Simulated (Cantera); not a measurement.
An adiabatic, constant-pressure homogeneous reactor starts with 7.41 % C2H4, 9.63 % O2, 83.0 % N2, at 1273 K and 15000 Torr.

Computed with Cantera and GRI-Mech 3.0 (53 species, 325 reactions). GRI-Mech 3.0 was tuned for natural gas; its chemistry of ethylene as a main component is partial and can be far from experiment. The pressure lies above the range GRI-Mech 3.0 was tuned for (to about 10 atm).

x: mole fraction; the columns are a selection and need not sum to one.

| t (s) | T (K) | x C2H4 | x O2 | x CO2 | x HCO | x HCN | x NO |
|---|---|---|---|---|---|---|---|
| 6.00e-6 | 1273 | 0.0741 | 0.0963 | <1e-12 | <1e-12 | <1e-12 | <1e-12 |
| 2.35e-5 | 1273 | 0.0741 | 0.0963 | <1e-12 | <1e-12 | <1e-12 | <1e-12 |
| 9.17e-5 | 1273 | 0.0741 | 0.0963 | 6.32e-12 | 8.44e-12 | <1e-12 | <1e-12 |
| 0.000358 | 2085 | 9.37e-5 | 1.80e-6 | 0.0149 | 1.01e-7 | 1.59e-5 | 1.51e-6 |
| 0.00140 | 2071 | 6.89e-5 | 3.13e-9 | 0.0138 | 1.05e-7 | 2.20e-5 | 1.74e-6 |
| 0.00548 | 2056 | (withheld) | (withheld) | (withheld) | 1.17e-7 | (withheld) | 1.91e-6 |
| 0.0214 | 2045 | 1.96e-6 | 8.29e-10 | 0.00832 | 1.23e-7 | 2.26e-5 | 1.97e-6 |
| 0.0837 | 2043 | 3.44e-12 | 7.78e-10 | 0.00816 | 1.23e-7 | 1.84e-5 | 1.96e-6 |
| 0.327 | 2043 | <1e-12 | 7.78e-10 | 0.00816 | 1.23e-7 | 1.42e-5 | 1.52e-6 |
| 1.28 | 2043 | <1e-12 | 7.77e-10 | 0.00815 | 1.23e-7 | (withheld) | (withheld) |
| 5.00 | 2043 | <1e-12 | 7.76e-10 | 0.00815 | 1.23e-7 | 4.90e-6 | 5.29e-7 |

Q: What belongs in the gaps?

A: 
- 0.00548, x C2H4: 3.09e-5
- 0.00548, x O2: 1.43e-9
- 0.00548, x CO2: 0.0102
- 0.00548, x HCN: 2.56e-5
- 1.28, x HCN: 8.08e-6
- 1.28, x NO: 8.70e-7
